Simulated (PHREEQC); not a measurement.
PHREEQC input (ion-association model, phreeqc.dat):

```
SOLUTION 1
  temp 25
  units mmol/kgw
  pH 7 charge
  S(6) 0.11
  Ca 0.11
  F 0.16
  Na 0.16
  Cl 0.0081
  K 0.0081
END
```

Output:

```
Initial solution 1.

-----------------------------Solution composition------------------------------

	Elements           Molality       Moles

	Ca                1.100e-04   1.100e-04
	Cl                8.100e-06   8.100e-06
	F                 1.600e-04   1.600e-04
	K                 8.100e-06   8.100e-06
	Na                1.600e-04   1.600e-04
	S(6)              1.100e-04   1.100e-04

----------------------------Description of solution----------------------------

                                       pH  =   7.043      Charge balance
                                       pe  =   4.000
    Specific Conductance (µS/cm,  25°C)  = 46
                        Density (g/cm³)  =   0.99707
                               Volume (L)  =   1.00297
                        Activity of water  =   1.000
                 Ionic strength (mol/kgw)  =   6.013e-04
                       Mass of water (kg)  =   1.000e+00
                 Total alkalinity (eq/kg)  =  -4.336e-18
                       Temperature (°C)  =  25.00
                  Electrical balance (eq)  =  -3.739e-14
 Percent error, 100*(Cat-|An|)/(Cat+|An|)  =  -0.00
                               Iterations  =   3
                                  Total H  = 1.110124e+02
                                  Total O  = 5.550666e+01

----------------------------Distribution of species----------------------------

                                               Log       Log       Log    mole V
   Species          Molality    Activity  Molality  Activity     Gamma  cm³/mol

   OH-             1.149e-07   1.117e-07    -6.940    -6.952    -0.012     -4.11
   H+              9.306e-08   9.059e-08    -7.031    -7.043    -0.012      0.00
   H2O             5.551e+01   1.000e+00     1.744    -0.000     0.000     18.07
Ca            1.100e-04
   Ca+2            1.083e-04   9.700e-05    -3.965    -4.013    -0.048    -18.17
   CaSO4           1.671e-06   1.671e-06    -5.777    -5.777     0.000      7.50
   CaOH+           1.827e-10   1.777e-10    -9.738    -9.750    -0.012     (0)
   CaHSO4+         1.023e-12   9.952e-13   -11.990   -12.002    -0.012     (0)
Cl            8.100e-06
   Cl-             8.100e-06   7.877e-06    -5.092    -5.104    -0.012     18.07
F             1.600e-04
   F-              1.600e-04   1.555e-04    -3.796    -3.808    -0.012     -1.32
   HF              2.113e-08   2.113e-08    -7.675    -7.675     0.000     12.50
   NaF             1.392e-08   1.392e-08    -7.856    -7.856     0.000      7.26
   HF2-            1.297e-11   1.261e-11   -10.887   -10.899    -0.012     22.05
H(0)          1.162e-25
   H2              5.809e-26   5.810e-26   -25.236   -25.236     0.000     28.61
K             8.100e-06
   K+              8.094e-06   7.871e-06    -5.092    -5.104    -0.012      9.00
   KSO4-           5.509e-09   5.359e-09    -8.259    -8.271    -0.012     34.10
Na            1.600e-04
   Na+             1.599e-04   1.555e-04    -3.796    -3.808    -0.012     -1.49
   NaSO4-          7.764e-08   7.553e-08    -7.110    -7.122    -0.012     13.68
   NaF             1.392e-08   1.392e-08    -7.856    -7.856     0.000      7.26
   NaOH            1.737e-21   1.738e-21   -20.760   -20.760     0.000     (0)
O(0)          0.000e+00
   O2              0.000e+00   0.000e+00   -41.908   -41.908     0.000     30.40
S(6)          1.100e-04
   SO4-2           1.082e-04   9.689e-05    -3.966    -4.014    -0.048     14.49
   CaSO4           1.671e-06   1.671e-06    -5.777    -5.777     0.000      7.50
   NaSO4-          7.764e-08   7.553e-08    -7.110    -7.122    -0.012     13.68
   KSO4-           5.509e-09   5.359e-09    -8.259    -8.271    -0.012     34.10
   HSO4-           8.776e-10   8.534e-10    -9.057    -9.069    -0.012     40.27
   CaHSO4+         1.023e-12   9.952e-13   -11.990   -12.002    -0.012     (0)

------------------------------Saturation indices-------------------------------

  Phase               SI** log IAP   log K(298 K,   1 atm)

  Fluorite         -1.03    -11.63  -10.60  CaF2
  Gypsum           -3.45     -8.03   -4.58  CaSO4:2H2O
  H2(g)           -22.13    -25.24   -3.10  H2
  H2O(g)           -1.50     -0.00    1.50  H2O
  Halite          -10.48     -8.91    1.57  NaCl
  O2(g)           -39.02    -41.91   -2.89  O2
  Sylvite         -11.11    -10.21    0.90  KCl

**For a gas, SI = log10(fugacity). Fugacity = pressure * phi / 1 atm.
  For ideal gases, phi = 1.
```

No solid was allowed to form. Species that the database lacks are ignored. Rows of some solids may be left out of the saturation table. The pe isn't typed and stays at its default of 4, so the indices of metals, sulfur and redox gases mean little.
